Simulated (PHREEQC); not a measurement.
Part of a PHREEQC output (ion-association model, wateq4f.dat) (species under 1e-09 mol/kgw left out):

```
Initial solution 1.

-----------------------------Solution composition------------------------------

	Elements           Molality       Moles

	C(4)              5.300e-04   5.300e-04
	K                 1.280e-02   1.280e-02
	Na                3.660e-03   3.660e-03
	Si                6.400e-03   6.400e-03

----------------------------Description of solution----------------------------

                                       pH  =  10.919      Charge balance
                                       pe  =   4.000
                        Activity of water  =   0.999
                 Ionic strength (mol/kgw)  =   1.711e-02
                       Mass of water (kg)  =   1.000e+00
                 Total alkalinity (eq/kg)  =   1.646e-02
                       Total CO2 (mol/kg)  =   5.300e-04
                       Temperature (°C)  =  60.00
                  Electrical balance (eq)  =  -9.437e-16
 Percent error, 100*(Cat-|An|)/(Cat+|An|)  =  -0.00
                               Iterations  =   9
                                  Total H  = 1.110404e+02
                                  Total O  = 5.554229e+01

----------------------------Distribution of species----------------------------

                                               Log       Log       Log    mole V
   Species          Molality    Activity  Molality  Activity     Gamma  cm³/mol

   OH-             8.886e-03   7.706e-03    -2.051    -2.113    -0.062     (0)
   H2O             5.551e+01   9.995e-01     1.744    -0.000     0.000     18.32
C(4)          5.300e-04
   CO3-2           4.070e-04   2.391e-04    -3.390    -3.621    -0.231     (0)
   NaCO3-          7.713e-05   6.752e-05    -4.113    -4.171    -0.058     (0)
   HCO3-           4.579e-05   4.009e-05    -4.339    -4.397    -0.058     (0)
   NaHCO3          7.015e-08   7.043e-08    -7.154    -7.152     0.002     (0)
K             1.280e-02
   K+              1.280e-02   1.111e-02    -1.893    -1.954    -0.062     (0)
Na            3.660e-03
   Na+             3.583e-03   3.124e-03    -2.446    -2.505    -0.059     (0)
   NaCO3-          7.713e-05   6.752e-05    -4.113    -4.171    -0.058     (0)
   NaHCO3          7.015e-08   7.043e-08    -7.154    -7.152     0.002     (0)
Si            6.400e-03
   H3SiO4-         5.927e-03   5.153e-03    -2.227    -2.288    -0.061     (0)
   H2SiO4-2        3.163e-04   1.858e-04    -3.500    -3.731    -0.231     (0)
   H4SiO4          1.569e-04   1.575e-04    -3.804    -3.803     0.002     (0)

------------------------------Saturation indices-------------------------------

  Phase               SI** log IAP   log K(333 K,   1 atm)

  Chalcedony       -0.61     -3.80   -3.19  SiO2
  CO2(g)           -7.24     -9.03   -1.78  CO2
  Cristobalite     -0.64     -3.80   -3.16  SiO2
  H2(g)           -29.84    -33.12   -3.29  H2
  H2O(g)           -0.70     -0.00    0.70  H2O
  Nahcolite        -6.64     -6.90   -0.26  NaHCO3
  Natron           -8.54     -8.63   -0.10  Na2CO3:10H2O
  O2(g)           -12.96    -16.02   -3.06  O2
  Quartz           -0.28     -3.80   -3.52  SiO2
  Silicagel        -1.13     -3.80   -2.68  SiO2
  SiO2(a)          -1.35     -3.80   -2.45  SiO2
  Thermonatrite    -8.54     -8.63   -0.09  Na2CO3:H2O
  Trona           -13.35    -15.53   -2.18  NaHCO3:Na2CO3:2H2O

**For a gas, SI = log10(fugacity). Fugacity = pressure * phi / 1 atm.
  For ideal gases, phi = 1.
```

Task: What share of the Na does its main species hold, and what mean charge does dissolved Na carry?

Result: Na+ holds 98 % of the Na; over all its species the charge per Na is 0.96.

This is a speciation only: nothing precipitates in the calculation. Complexes and solids missing from the database can't appear. Away from 25 °C the constants follow the database's enthalpies or fits; those with neither stay at their 25 °C values. Rows of some solids may be left out of the saturation table. The pe isn't typed and stays at its default of 4, so the indices of metals, sulfur and redox gases mean little. Solids whose constants lack an enthalpy keep their 25 °C log K in the table.
